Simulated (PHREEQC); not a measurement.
PHREEQC input (ion-association model, phreeqc.dat):

```
SOLUTION 1
  temp 25
  units mmol/kgw
  pH 7 charge
  K 5.2
END
```

Output (species under 1e-12 mol/kgw left out):

```
Initial solution 1.

-----------------------------Solution composition------------------------------

	Elements           Molality       Moles

	K                 5.200e-03   5.200e-03

----------------------------Description of solution----------------------------

                                       pH  =  11.677      Charge balance
                                       pe  =   4.000
    Specific Conductance (µS/cm,  25°C)  = 1339
                        Density (g/cm³)  =   0.99731
                               Volume (L)  =   1.00299
                        Activity of water  =   1.000
                 Ionic strength (mol/kgw)  =   5.200e-03
                       Mass of water (kg)  =   1.000e+00
                 Total alkalinity (eq/kg)  =   5.200e-03
                       Temperature (°C)  =  25.00
                  Electrical balance (eq)  =  -7.770e-13
 Percent error, 100*(Cat-|An|)/(Cat+|An|)  =  -0.00
                               Iterations  =   7
                                  Total H  = 1.110176e+02
                                  Total O  = 5.551142e+01

----------------------------Distribution of species----------------------------

                                               Log       Log       Log    mole V
   Species          Molality    Activity  Molality  Activity     Gamma  cm³/mol

   OH-             5.200e-03   4.809e-03    -2.284    -2.318    -0.034     -4.06
   H+              2.257e-12   2.104e-12   -11.647   -11.677    -0.030      0.00
   H2O             5.551e+01   9.998e-01     1.744    -0.000     0.000     18.07
K             5.200e-03
   K+              5.200e-03   4.810e-03    -2.284    -2.318    -0.034      9.04

------------------------------Saturation indices-------------------------------

  Phase               SI** log IAP   log K(298 K,   1 atm)

  H2(g)           -31.40    -34.50   -3.10  H2
  H2O(g)           -1.50     -0.00    1.50  H2O
  O2(g)           -20.48    -23.37   -2.89  O2

**For a gas, SI = log10(fugacity). Fugacity = pressure * phi / 1 atm.
  For ideal gases, phi = 1.
```

This is a speciation only: nothing precipitates in the calculation. Rows of some solids may be left out of the saturation table. The pe isn't typed and stays at its default of 4, so the indices of metals, sulfur and redox gases mean little.
